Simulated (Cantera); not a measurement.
Cantera run, input and output.

```python
import numpy as np
import cantera as ct

gas = ct.Solution("gri30.yaml")


def delay(T, t_max=10):
    gas.TPX = T, 1000000, {'C2H4': 1, 'O2': 1.76, 'N2': 4.76}
    reactor = ct.IdealGasConstPressureReactor(gas, clone=False)
    net = ct.ReactorNet([reactor])
    net.rtol, net.atol = 1e-8, 1e-16
    while net.time < t_max:
        t_old, T_old = net.time, reactor.T
        net.step()
        if reactor.T > T + 400:  # ignition: a rise of 400 K
            return t_old + (T + 400 - T_old) / (reactor.T - T_old) * (net.time - t_old)
    return np.nan


taus = []
for T in [1150, 1200, 1250, 1300, 1350, 1400, 1450, 1500, 1550, 1600]:
    taus.append(delay(T))
    print(f"T0 = {T:6g} K   tau = {taus[-1]:.4e} s")
```

Output:

```
T0 =   1150 K   tau = 2.7207e-03 s
T0 =   1200 K   tau = 8.1824e-04 s
T0 =   1250 K   tau = 2.4575e-04 s
T0 =   1300 K   tau = 8.2945e-05 s
T0 =   1350 K   tau = 3.1698e-05 s
T0 =   1400 K   tau = 1.3850e-05 s
T0 =   1450 K   tau = 7.2534e-06 s
T0 =   1500 K   tau = 4.4906e-06 s
T0 =   1550 K   tau = 3.1150e-06 s
T0 =   1600 K   tau = 2.3256e-06 s
```

Computed with Cantera and GRI-Mech 3.0 (53 species, 325 reactions). GRI-Mech 3.0 was tuned for natural gas; its chemistry of ethylene as a main component is partial and can be far from experiment.
